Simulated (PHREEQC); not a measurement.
PHREEQC input (ion-association model, phreeqc.dat):

```
SOLUTION 1
  temp 10
  units mmol/kgw
  pH 7 charge
  Ca 0.45
END
```

Output (species under 1e-12 mol/kgw left out):

```
Initial solution 1.

-----------------------------Solution composition------------------------------

	Elements           Molality       Moles

	Ca                4.500e-04   4.500e-04

----------------------------Description of solution----------------------------

                                       pH  =  11.459      Charge balance
                                       pe  =   4.000
    Specific Conductance (µS/cm,  10°C)  = 148
                        Density (g/cm³)  =   0.99975
                               Volume (L)  =   1.00029
                        Activity of water  =   1.000
                 Ionic strength (mol/kgw)  =   1.313e-03
                       Mass of water (kg)  =   1.000e+00
                 Total alkalinity (eq/kg)  =   9.000e-04
                       Temperature (°C)  =  10.00
                  Electrical balance (eq)  =  -5.508e-17
 Percent error, 100*(Cat-|An|)/(Cat+|An|)  =  -0.00
                               Iterations  =   8
                                  Total H  = 1.110133e+02
                                  Total O  = 5.550712e+01

----------------------------Distribution of species----------------------------

                                               Log       Log       Log    mole V
   Species          Molality    Activity  Molality  Activity     Gamma  cm³/mol

   OH-             8.816e-04   8.472e-04    -3.055    -3.072    -0.017     -5.01
   H+              3.605e-12   3.472e-12   -11.443   -11.459    -0.016      0.00
   H2O             5.551e+01   1.000e+00     1.744    -0.000     0.000     18.02
Ca            4.500e-04
   Ca+2            4.316e-04   3.691e-04    -3.365    -3.433    -0.068    -18.43
   CaOH+           1.836e-05   1.764e-05    -4.736    -4.753    -0.017     (0)

------------------------------Saturation indices-------------------------------

  Phase               SI** log IAP   log K(283 K,   1 atm)

  H2(g)           -30.95    -34.00   -3.05  H2
  H2O(g)           -1.91     -0.00    1.91  H2O
  O2(g)           -26.71    -29.48   -2.77  O2

**For a gas, SI = log10(fugacity). Fugacity = pressure * phi / 1 atm.
  For ideal gases, phi = 1.
```

No solid was allowed to form. Constants without temperature data keep their 25 °C values here. Rows of some solids may be left out of the saturation table. The pe isn't typed and stays at its default of 4, so the indices of metals, sulfur and redox gases mean little. Solids whose constants lack an enthalpy keep their 25 °C log K in the table.
